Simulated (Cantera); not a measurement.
Predominance diagram of Mg at 1225 K against the partial pressures of O2 and Br2 (log10, bar). Source: NASA polynomial tables (part measured, part estimated), evaluated in Cantera. Candidates: Mg(l), MgBr2(l), MgO(s). Only these pure phases compete in this equilibrium. Not in the tables: oxide halides.

Which phase is stable at these pairs, and which metal-bearing vapour leads over it? (-15, -10.9); (0, -10.9); (-1.2, -14.6); (-1.2, 0); (0, -17); (-10.4, -1.2); (-8.1, -6.1)


| log p(O2) | log p(Br2) | phase | chief vapour | log p (bar) |
|---|---|---|---|---|
| -15 | -10.9 | MgO(s) | MgBr2 | -8.1 |
| 0 | -10.9 | MgO(s) | MgBr2 | -15.6 |
| -1.2 | -14.6 | MgO(s) | MgO | -18.5 |
| -1.2 | 0 | MgO(s) | MgBr2 | -4.1 |
| 0 | -17 | MgO(s) | MgO | -18.5 |
| -10.4 | -1.2 | MgBr2(l) | MgBr2 | -0.9 |
| -8.1 | -6.1 | MgO(s) | MgBr2 | -6.8 |
